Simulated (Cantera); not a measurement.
Cantera run:

```python
import numpy as np
import cantera as ct

gas_names = """
    C CH CH2 CH3 CH2OH CH3O CH4 CH3OH CO CO2 COOH C2 C2H CHCO,ketyl C2H2,acetylene C2H2,vinylidene
    CH2CO,ketene C2H3,vinyl CH3CO,acetyl C2H4 C2H4O,ethylen CH3CHO,ethanal CH3COOH (HCOOH)2 C2H5 C2H6
    CH3OCH3 C2H5OH C2O C3 C3H3,propargyl C3H4,allene C3H4,propyne C3H4,cyclo- C3H5,allyl C3H6,propylene
    C3H6,cyclo- C3H6O C3H7,n-propyl C3H7,i-propyl C3H8 C3H8O,1propanol C3H8O,2propanol C3O2 C4 C4H2
    C4H4,1,3-cyclo- C4H6,butadiene C4H6,2-butyne C4H6,cyclo- C4H8,1-butene C4H8,cis2-buten
    C4H8,tr2-butene C4H8,isobutene C4H8,cyclo- (CH3COOH)2 C4H9,n-butyl C4H9,i-butyl C4H9,s-butyl
    C4H9,t-butyl C4H10,isobutane C4H10,n-butane C5 C5H6,1,3cyclo- C5H8,cyclo- C5H10,1-pentene
    C5H10,cyclo- C5H11,pentyl C5H11,t-pentyl C5H12,n-pentane C5H12,i-pentane CH3C(CH3)2CH3 C6H2
    C6H5,phenyl C6H5O,phenoxy C6H6 C6H5OH,phenol C6H10,cyclo- C6H12,1-hexene C6H12,cyclo- C6H13,n-hexyl
    C7H7,benzyl C7H8 C7H8O,cresol C7H14,1-heptene C7H15,n-heptyl C7H16,n-heptane C8H8,styrene
    C8H10,ethylbenz C8H16,1-octene C8H17,n-octyl C8H18,isooctane C8H18,n-octane C9H19,n-nonyl
    C10H8,naphthale C10H21,n-decyl C12H9,o-bipheny C12H10,bipheny H HCO HO2 H2 HCHO,formaldehy HCOOH H2O
    H2O2 O OH O2 O3 Si SiC SiC2 SiC4H12 SiH SiH2 SiH3 SiH4 SiO SiO2 Si2 Si2C Si3
""".split()
cond_names = """
    C(gr) C6H6(L) C7H8(L) C8H18(L),n-octa H2O(s) H2O(L) Si(cr) Si(L) SiC(b) SiO2(Lqz) SiO2(hqz) SiO2(L)
""".split()


def load(file, names, dense=False):
    # The tables refer to 1 bar. Condensed volumes are neglected.
    table = {s.name: s for s in ct.Species.list_from_file(file)}
    out = []
    for n in names:
        d = dict(table[n].input_data)
        d["thermo"] = dict(d["thermo"], **{"reference-pressure": 1e5})
        if dense:
            d["equation-of-state"] = {"model": "constant-volume", "density": "1e6 g/cm^3"}
        out.append(ct.Species.from_dict(d))
    return out


gas = ct.Solution(thermo="ideal-gas", species=load("nasa_gas.yaml", gas_names))
cond = {s.name: ct.Solution(thermo="fixed-stoichiometry", species=[s], name=s.name)
        for s in load("nasa_condensed.yaml", cond_names, dense=True)}
atoms = {
    'SiC': {'Si': 1, 'C': 1},
    'H2O': {'H': 2, 'O': 1},
    'H2': {'H': 2},
}
top_T = {'C(gr)': 4500, 'SiC(b)': 3050}  # K; cautious upper limits of use, not melting points


def equilibrate(T, P, feed):
    n = {}
    for name, mol in feed.items():
        for a, k in atoms[name].items():
            n[a] = n.get(a, 0.0) + k * mol
    gas.TPX = T, P, n
    mass = sum(n.values()) * gas.mean_molecular_weight
    gas.equilibrate("TP")
    valid = [c for c in cond.values() if c.min_temp <= T <= top_T.get(c.name, c.max_temp)]
    mix = ct.Mixture([(gas, mass / gas.mean_molecular_weight)] + [(c, 0.0) for c in valid])
    mix.T, mix.P = T, P
    mix.equilibrate("TP", solver="vcs", rtol=1e-11, max_steps=5000)
    return mix


results = []
feed = {'SiC': 1, 'H2O': 0.0017, 'H2': 2.7}  # mol
for P in [0.1, 0.75, 5.6, 42, 320, 2400, 18000, 130000, 1000000]:
    for T in [1498, 1548, 1598, 1648, 1698, 1748, 1798, 1848, 1898]:
        mix = equilibrate(T, P, feed)
        results.append((T, P, feed, dict(zip(mix.species_names, mix.species_moles))))

for T, P, feed, n in results:
    print(f"{T:7g} {P:10.4g}  " + (" + ".join(c for c in cond_names if n.get(c, 0) > 1e-12) or "gas only"))
```

It prints:

```
   1498        0.1  SiC(b)
   1548        0.1  SiC(b)
   1598        0.1  C(gr) + SiC(b)
   1648        0.1  C(gr) + SiC(b)
   1698        0.1  C(gr) + SiC(b)
   1748        0.1  C(gr) + SiC(b)
   1798        0.1  C(gr) + SiC(b)
   1848        0.1  C(gr) + SiC(b)
   1898        0.1  C(gr)
   1498       0.75  SiC(b)
   1548       0.75  SiC(b)
   1598       0.75  SiC(b)
   1648       0.75  SiC(b)
   1698       0.75  C(gr) + SiC(b)
   1748       0.75  C(gr) + SiC(b)
   1798       0.75  C(gr) + SiC(b)
   1848       0.75  C(gr) + SiC(b)
   1898       0.75  C(gr) + SiC(b)
   1498        5.6  SiC(b)
   1548        5.6  SiC(b)
   1598        5.6  SiC(b)
   1648        5.6  SiC(b)
   1698        5.6  SiC(b)
   1748        5.6  SiC(b)
   1798        5.6  C(gr) + SiC(b)
   1848        5.6  C(gr) + SiC(b)
   1898        5.6  C(gr) + SiC(b)
   1498         42  SiC(b)
   1548         42  SiC(b)
   1598         42  SiC(b)
   1648         42  SiC(b)
   1698         42  SiC(b)
   1748         42  SiC(b)
   1798         42  SiC(b)
   1848         42  SiC(b)
   1898         42  SiC(b)
   1498        320  SiC(b)
   1548        320  SiC(b)
   1598        320  SiC(b)
   1648        320  SiC(b)
   1698        320  SiC(b)
   1748        320  SiC(b)
   1798        320  SiC(b)
   1848        320  SiC(b)
   1898        320  SiC(b)
   1498       2400  SiC(b)
   1548       2400  SiC(b)
   1598       2400  SiC(b)
   1648       2400  SiC(b)
   1698       2400  SiC(b)
   1748       2400  SiC(b)
   1798       2400  SiC(b)
   1848       2400  SiC(b)
   1898       2400  SiC(b)
   1498    1.8e+04  SiC(b)
   1548    1.8e+04  SiC(b)
   1598    1.8e+04  SiC(b)
   1648    1.8e+04  SiC(b)
   1698    1.8e+04  SiC(b)
   1748    1.8e+04  SiC(b)
   1798    1.8e+04  SiC(b)
   1848    1.8e+04  SiC(b)
   1898    1.8e+04  SiC(b)
   1498    1.3e+05  SiC(b) + SiO2(hqz)
   1548    1.3e+05  SiC(b)
   1598    1.3e+05  SiC(b)
   1648    1.3e+05  SiC(b)
   1698    1.3e+05  SiC(b)
   1748    1.3e+05  SiC(b)
   1798    1.3e+05  SiC(b)
   1848    1.3e+05  SiC(b)
   1898    1.3e+05  SiC(b)
   1498      1e+06  SiC(b) + SiO2(hqz)
   1548      1e+06  SiC(b) + SiO2(hqz)
   1598      1e+06  SiC(b) + SiO2(hqz)
   1648      1e+06  SiC(b) + SiO2(hqz)
   1698      1e+06  SiC(b)
   1748      1e+06  SiC(b)
   1798      1e+06  SiC(b)
   1848      1e+06  SiC(b)
   1898      1e+06  SiC(b)
```

These are equilibrium values from Cantera (NASA tables, ideal gas, pure condensed phases), not measurements of a reactor. Mutual solubility and eutectic melting of coexisting phases are not modelled. The tables hold silica as quartz up to 1696 K and as liquid above; real silica turns to tridymite and cristobalite and melts near 1996 K. Gases not in the tables: Si(OH)4.
